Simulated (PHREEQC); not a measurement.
Part of a PHREEQC output (ion-association model, phreeqc.dat) (species under 1e-09 mol/kgw left out):

```
Initial solution 1.

-----------------------------Solution composition------------------------------

	Elements           Molality       Moles

	Cu(2)             3.300e-04   3.300e-04
	Mg                5.000e-03   5.000e-03
	S(6)              8.633e-02   8.633e-02

----------------------------Description of solution----------------------------

                                       pH  =   1.140      Charge balance
                                       pe  =   4.000
    Specific Conductance (µS/cm,  55°C)  = 52898
                        Density (g/cm³)  =   0.99105
                               Volume (L)  =   1.01770
                        Activity of water  =   0.997
                 Ionic strength (mol/kgw)  =   1.100e-01
                       Mass of water (kg)  =   1.000e+00
                 Total alkalinity (eq/kg)  =  -1.620e-01
                       Temperature (°C)  =  55.00
                  Electrical balance (eq)  =   5.440e-15
 Percent error, 100*(Cat-|An|)/(Cat+|An|)  =   0.00
                               Iterations  =   9
                                  Total H  = 1.111744e+02
                                  Total O  = 5.585154e+01

----------------------------Distribution of species----------------------------

                                               Log       Log       Log    mole V
   Species          Molality    Activity  Molality  Activity     Gamma  cm³/mol

   H+              8.899e-02   7.238e-02    -1.051    -1.140    -0.090      0.00
   H2O             5.551e+01   9.970e-01     1.744    -0.001     0.000     18.28
Cu(2)         3.300e-04
   Cu+2            2.458e-04   9.118e-05    -3.609    -4.040    -0.431    -26.38
   CuSO4           8.423e-05   8.639e-05    -4.075    -4.064     0.011     15.70
Mg            5.000e-03
   Mg+2            2.996e-03   1.130e-03    -2.523    -2.947    -0.423    -22.05
   MgSO4           2.004e-03   2.055e-03    -2.698    -2.687     0.011      6.63
S(6)          8.633e-02
   HSO4-           7.301e-02   5.581e-02    -1.137    -1.253    -0.117     41.70
   SO4-2           1.123e-02   3.844e-03    -1.949    -2.415    -0.466     17.57
   MgSO4           2.004e-03   2.055e-03    -2.698    -2.687     0.011      6.63
   CuSO4           8.423e-05   8.639e-05    -4.075    -4.064     0.011     15.70

------------------------------Saturation indices-------------------------------

  Phase               SI** log IAP   log K(328 K,   1 atm)

  H2(g)           -10.41    -13.55   -3.14  H2
  H2O(g)           -0.81     -0.00    0.81  H2O
  O2(g)           -53.44    -56.49   -3.05  O2

**For a gas, SI = log10(fugacity). Fugacity = pressure * phi / 1 atm.
  For ideal gases, phi = 1.
```

### Question
What share of the Mg does its main species hold, and what mean charge does dissolved Mg carry?

### Answer
Mg+2 holds 60 % of the Mg; over all its species the charge per Mg is 1.20.

This is a speciation only: nothing precipitates in the calculation. Away from 25 °C the constants follow the database's enthalpies or fits; those with neither stay at their 25 °C values. Rows of some solids may be left out of the saturation table. The pe isn't typed and stays at its default of 4, so the indices of metals, sulfur and redox gases mean little. Solids whose constants lack an enthalpy keep their 25 °C log K in the table.
